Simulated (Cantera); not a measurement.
An adiabatic, constant-pressure homogeneous reactor starts with C2H4 : O2 : N2 = 1 : 3.16 : 16.4 (molar parts), equivalence ratio 0.95, at 1123 K and 1.01 bar.

Model: GRI-Mech 3.0 (53 species, 325 reactions), integrated in Cantera. GRI-Mech 3.0 was tuned for natural gas; its chemistry of ethylene as a main component is partial and can be far from experiment.

One state of this run: T (K) = 2511; x C2H4 = <1e-12; x O2 = 0.0165; x HCN = 1.00e-10; x H2 = 0.00424; x HCO = 5.41e-9; x HO2 = 2.04e-6. x: mole fraction; the columns are a selection and need not sum to one.

Task: Which value of t (s) does it belong to?
A) 2.42e-5
B) 1.00e-6
C) 0.0143
D) 8.38e-6

Result: C, 0.0143
